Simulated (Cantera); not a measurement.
**Gas-phase reforming**

An isothermal, constant-pressure homogeneous reactor starts with CH4 : H2O = 1 : 0.3 (molar parts), at 2000 K and 1.00 bar.

Computed with Cantera and GRI-Mech 3.0 (53 species, 325 reactions). GRI-Mech 3.0 stops at C3 and has no aromatics, soot or wall deposition, so with more carbon than oxygen in the feed, carbon stays in small species such as C2H2 where larger ones or solid carbon would form.

```json
[
 {"t (s)": "2.00e-6", "x CH4": "0.764", "x H2O": "0.230", "x CH2": "1.14e-6", "x CH2O": "3.99e-7", "x CO": "7.94e-9", "x H2O2": "<1e-12"},
 {"t (s)": "1.12e-5", "x CH4": "0.723", "x H2O": "0.227", "x CH2": "1.54e-5", "x CH2O": "3.11e-5", "x CO": "1.64e-5", "x H2O2": "1.46e-11"},
 {"t (s)": "6.32e-5", "x CH4": "0.389", "x H2O": "0.186", "x CH2": "2.04e-5", "x CH2O": "4.49e-5", "x CO": "0.000980", "x H2O2": "2.52e-11"},
 {"t (s)": "0.000356", "x CH4": "0.121", "x H2O": "0.142", "x CH2": "8.71e-6", "x CH2O": "9.28e-6", "x CO": "0.00447", "x H2O2": "1.41e-11"},
 {"t (s)": "0.00200", "x CH4": "0.0292", "x H2O": "0.111", "x CH2": "3.92e-6", "x CH2O": "1.96e-6", "x CO": "0.0195", "x H2O2": "9.96e-12"},
 {"t (s)": "0.0112", "x CH4": "0.0138", "x H2O": "0.0536", "x CH2": "1.88e-6", "x CH2O": "4.43e-7", "x CO": "0.0674", "x H2O2": "2.25e-12"},
 {"t (s)": "0.0632", "x CH4": "0.00509", "x H2O": "0.00343", "x CH2": "4.98e-7", "x CH2O": "4.28e-8", "x CO": "0.113", "x H2O2": "<1e-12"},
 {"t (s)": "0.356", "x CH4": "0.00357", "x H2O": "6.60e-7", "x CH2": "3.28e-7", "x CH2O": "3.51e-8", "x CO": "0.116", "x H2O2": "<1e-12"},
 {"t (s)": "2.00", "x CH4": "0.00357", "x H2O": "6.55e-7", "x CH2": "3.28e-7", "x CH2O": "3.51e-8", "x CO": "0.116", "x H2O2": "<1e-12"}
]
```
x: mole fraction; the columns are a selection and need not sum to one.

Equilibrium at this temperature and pressure: CH4 0.00357, H2O 6.57e-7, CH2 3.28e-7, CH2O 3.51e-8, CO 0.116, H2O2 <1e-12 (gas phase only).
